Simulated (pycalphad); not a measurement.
CALPHAD calculation (pycalphad, COST 507 light-alloy database (1999)), 1 atm. The data set is of 1999 and partly superseded. Phase fractions are per mole of atoms.

Problem. Give the equilibrium state of Al-6.265Si-6.657C (wt.%) at 497 °C.

Solution. 
```
T = 770.00 K, P = 101325 Pa, N = 1 mol of atoms
G = -34367 J/mol, H = 1698 J/mol, S = 46.84 J/(mol K)  (SER reference)
chemical potentials (J/mol): Al -28589, Si -20243, C -73700
phase             fraction      x(Al)      x(Si)       x(C)
FCC_A1              0.6725     0.9926     0.0074   1.68e-13
AL4SIC4             0.3114     0.4444     0.1111     0.4444
DIAMOND_A4          0.0161    1.7e-07     1.0000   7.11e-12
```

Problem. Give the equilibrium state of Al-6.265Si-6.657C (wt.%) at 1417 °C.

Solution. 
```
T = 1690.00 K, P = 101325 Pa, N = 1 mol of atoms
G = -97043 J/mol, H = 37947 J/mol, S = 79.88 J/(mol K)  (SER reference)
chemical potentials (J/mol): Al -100969, Si -115151, C -66889
phase             fraction      x(Al)      x(Si)       x(C)
LIQUID              0.6787     0.9189     0.0801     0.0010
AL4C3               0.3213     0.5673     0.0042     0.4286
```

Database names, with the compositions (at.%) that they take in these runs: AL4C3: Al 57 C 43; AL4SIC4: Al 44 C 44 Si 11. FCC_A1 is fcc; DIAMOND_A4 is diamond (Si).
